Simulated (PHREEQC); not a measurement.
PHREEQC input (ion-association model, wateq4f.dat):

```
SOLUTION 1
  temp 25
  units mol/kgw
  pH 7 charge
  Cl 0.0104
  Mg 0.0052
  C(4) 0.22
  Na 0.22
END
```

Output (species under 1e-10 mol/kgw left out):

```
Initial solution 1.

-----------------------------Solution composition------------------------------

	Elements           Molality       Moles

	C(4)              2.200e-01   2.200e-01
	Cl                1.040e-02   1.040e-02
	Mg                5.200e-03   5.200e-03
	Na                2.200e-01   2.200e-01

----------------------------Description of solution----------------------------

                                       pH  =   7.881      Charge balance
                                       pe  =   4.000
                        Activity of water  =   0.993
                 Ionic strength (mol/kgw)  =   2.179e-01
                       Mass of water (kg)  =   1.000e+00
                 Total alkalinity (eq/kg)  =   2.200e-01
                       Total CO2 (mol/kg)  =   2.200e-01
                       Temperature (°C)  =  25.00
                  Electrical balance (eq)  =   1.014e-16
 Percent error, 100*(Cat-|An|)/(Cat+|An|)  =   0.00
                               Iterations  =  10
                                  Total H  = 1.112241e+02
                                  Total O  = 5.616207e+01

----------------------------Distribution of species----------------------------

                                               Log       Log       Log    mole V
   Species          Molality    Activity  Molality  Activity     Gamma  cm³/mol

   OH-             1.079e-06   7.550e-07    -5.967    -6.122    -0.155     (0)
   H+              1.657e-08   1.316e-08    -7.781    -7.881    -0.100      0.00
   H2O             5.551e+01   9.925e-01     1.744    -0.003     0.000     18.07
C(4)          2.200e-01
   HCO3-           1.976e-01   1.464e-01    -0.704    -0.834    -0.130     (0)
   NaHCO3          1.193e-02   1.254e-02    -1.923    -1.902     0.022     (0)
   CO2             4.152e-03   4.365e-03    -2.382    -2.360     0.022     (0)
   MgHCO3+         2.138e-03   1.522e-03    -2.670    -2.817    -0.148     (0)
   NaCO3-          1.998e-03   1.480e-03    -2.699    -2.830    -0.130     (0)
   CO3-2           1.732e-03   5.218e-04    -2.762    -3.282    -0.521     (0)
   MgCO3           4.208e-04   4.424e-04    -3.376    -3.354     0.022     (0)
Cl            1.040e-02
   Cl-             1.040e-02   7.335e-03    -1.983    -2.135    -0.152     (0)
Mg            5.200e-03
   Mg+2            2.641e-03   8.885e-04    -2.578    -3.051    -0.473     (0)
   MgHCO3+         2.138e-03   1.522e-03    -2.670    -2.817    -0.148     (0)
   MgCO3           4.208e-04   4.424e-04    -3.376    -3.354     0.022     (0)
   MgOH+           3.202e-07   2.433e-07    -6.495    -6.614    -0.119     (0)
Na            2.200e-01
   Na+             2.061e-01   1.523e-01    -0.686    -0.817    -0.131     (0)
   NaHCO3          1.193e-02   1.254e-02    -1.923    -1.902     0.022     (0)
   NaCO3-          1.998e-03   1.480e-03    -2.699    -2.830    -0.130     (0)

------------------------------Saturation indices-------------------------------

  Phase               SI** log IAP   log K(298 K,   1 atm)

  Brucite          -4.14     12.70   16.84  Mg(OH)2
  CO2(g)           -0.89     -2.36   -1.47  CO2
  H2(g)           -23.76    -26.91   -3.15  H2
  H2O(g)           -1.51     -0.00    1.51  H2O
  Halite           -4.53     -2.95    1.58  NaCl
  Magnesite         1.70     -6.33   -8.03  MgCO3
  Nahcolite        -1.10     -1.65   -0.55  NaHCO3
  Natron           -3.64     -4.95   -1.31  Na2CO3:10H2O
  O2(g)           -35.67    -38.56   -2.89  O2
  Thermonatrite    -5.05     -4.92    0.12  Na2CO3:H2O
  Trona            -5.78     -6.57   -0.80  NaHCO3:Na2CO3:2H2O

**For a gas, SI = log10(fugacity). Fugacity = pressure * phi / 1 atm.
  For ideal gases, phi = 1.
```

This is a speciation only: nothing precipitates in the calculation. Saturation is exceeded, for instance for Magnesite (slow to form); the values hold only as long as no solid forms. Species that the database lacks are ignored. Rows of some solids may be left out of the saturation table. The pe isn't typed and stays at its default of 4, so the indices of metals, sulfur and redox gases mean little.
